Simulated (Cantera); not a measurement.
Cantera run:

```python
import numpy as np
import cantera as ct

gas_names = """
    N B2O3 N2O
""".split()
cond_names = """
    B(b) B(L)
""".split()


def load(file, names, dense=False):
    # The tables refer to 1 bar. Condensed volumes are neglected.
    table = {s.name: s for s in ct.Species.list_from_file(file)}
    out = []
    for n in names:
        d = dict(table[n].input_data)
        d["thermo"] = dict(d["thermo"], **{"reference-pressure": 1e5})
        if dense:
            d["equation-of-state"] = {"model": "constant-volume", "density": "1e6 g/cm^3"}
        out.append(ct.Species.from_dict(d))
    return out


species = {s.name: s for s in load("nasa_gas.yaml", gas_names) + load("nasa_condensed.yaml", cond_names)}
# Each term lists the table entries of one substance; the one whose range holds T is used.
reactions = {
    '6 N(g) + B2O3(g) = 2 B + 3 N2O(g)':
        [(-6, ['N']), (-1, ['B2O3']), (2, ['B(b)', 'B(L)']), (3, ['N2O'])],
}


def pick(names, T):
    return next(species[n] for n in names if species[n].thermo.min_temp <= T <= species[n].thermo.max_temp)


results = []
for label, terms in reactions.items():
    print(label)
    print("     T/K   dH/kJ  dS/(J/K)   dG/kJ   log10 K")
    for T in [1198, 1348, 1498, 1648, 1798, 1948, 2098, 2248, 2398]:
        used = [(nu, pick(names, T)) for nu, names in terms]
        dH = sum(nu * s.thermo.h(T) for nu, s in used) / 1e6
        dS = sum(nu * s.thermo.s(T) for nu, s in used) / 1e3
        dG = dH - T * dS / 1e3
        logK = -dG * 1e6 / (ct.gas_constant * T * np.log(10))
        results.append((label, T, dH, dS, dG, logK, [s.name for _, s in used]))
        print(f"{T:8g} {dH:8.1f} {dS:8.1f} {dG:8.1f} {logK:8.2f}")
```

Result:

```
6 N(g) + B2O3(g) = 2 B + 3 N2O(g)
     T/K   dH/kJ  dS/(J/K)   dG/kJ   log10 K
    1198  -1771.6   -565.5  -1094.2    47.71
    1348  -1771.4   -565.3  -1009.4    39.11
    1498  -1770.7   -564.8   -924.6    32.24
    1648  -1769.7   -564.2   -839.9    26.62
    1798  -1768.3   -563.3   -755.4    21.94
    1948  -1766.5   -562.4   -670.9    17.99
    2098  -1764.4   -561.4   -586.7    14.61
    2248  -1762.1   -560.3   -502.5    11.68
    2398  -1658.9   -516.4   -420.6     9.16
```

Source: NASA polynomial tables (part measured, part estimated), evaluated in Cantera. Condensed species are held in their standard states even where they would react or evaporate.
